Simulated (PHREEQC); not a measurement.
Part of a PHREEQC output (ion-association model, wateq4f.dat) (species under 1e-09 mol/kgw left out):

```
Initial solution 1.

-----------------------------Solution composition------------------------------

	Elements           Molality       Moles

	F                 1.450e-01   1.450e-01
	Na                3.500e-02   3.500e-02
	Si                4.900e-04   4.900e-04

----------------------------Description of solution----------------------------

                                       pH  =   2.689      Charge balance
                                       pe  =   4.000
                        Activity of water  =   0.997
                 Ionic strength (mol/kgw)  =   3.746e-02
                       Mass of water (kg)  =   1.000e+00
                 Total alkalinity (eq/kg)  =  -1.100e-01
                       Temperature (°C)  =  25.00
                  Electrical balance (eq)  =   9.754e-14
 Percent error, 100*(Cat-|An|)/(Cat+|An|)  =   0.00
                               Iterations  =  12
                                  Total H  = 1.111205e+02
                                  Total O  = 5.550622e+01

----------------------------Distribution of species----------------------------

                                               Log       Log       Log    mole V
   Species          Molality    Activity  Molality  Activity     Gamma  cm³/mol

   H+              2.363e-03   2.045e-03    -2.627    -2.689    -0.063      0.00
   H2O             5.551e+01   9.973e-01     1.744    -0.001     0.000     18.07
F             1.450e-01
   HF              7.123e-02   7.184e-02    -1.147    -1.144     0.004     (0)
   F-              2.822e-02   2.343e-02    -1.550    -1.630    -0.081     (0)
   H2F2            1.334e-02   1.345e-02    -1.875    -1.871     0.004     (0)
   HF2-            7.778e-03   6.458e-03    -2.109    -2.190    -0.081     (0)
   SiF6-2          4.900e-04   2.458e-04    -3.310    -3.609    -0.300     (0)
   NaF             3.884e-04   3.918e-04    -3.411    -3.407     0.004     (0)
Na            3.500e-02
   Na+             3.461e-02   2.906e-02    -1.461    -1.537    -0.076     (0)
   NaF             3.884e-04   3.918e-04    -3.411    -3.407     0.004     (0)
Si            4.900e-04
   SiF6-2          4.900e-04   2.458e-04    -3.310    -3.609    -0.300     (0)

------------------------------Saturation indices-------------------------------

  Phase               SI** log IAP   log K(298 K,   1 atm)

  Chalcedony       -9.70    -13.25   -3.55  SiO2
  Cristobalite     -9.67    -13.25   -3.59  SiO2
  H2(g)           -13.38    -16.53   -3.15  H2
  H2O(g)           -1.51     -0.00    1.51  H2O
  O2(g)           -56.43    -59.32   -2.89  O2
  Quartz           -9.27    -13.25   -3.98  SiO2
  Silicagel       -10.23    -13.25   -3.02  SiO2
  SiO2(a)         -10.54    -13.25   -2.71  SiO2

**For a gas, SI = log10(fugacity). Fugacity = pressure * phi / 1 atm.
  For ideal gases, phi = 1.
```

**Question.** What share of the F does its main species hold, and what mean charge does dissolved F carry?

**Answer.** HF holds 49 % of the F; over all its species the charge per F is -0.25.

Precipitation was switched off in this run. Species that the database lacks are ignored. wateq4f.dat counts part of the HF as a dimer, H2F2, which phreeqc.dat doesn't know; its constant is uncertain. SiF6-2 is the database's only silicon fluoride. Rows of some solids may be left out of the saturation table. The pe isn't typed and stays at its default of 4, so the indices of metals, sulfur and redox gases mean little.
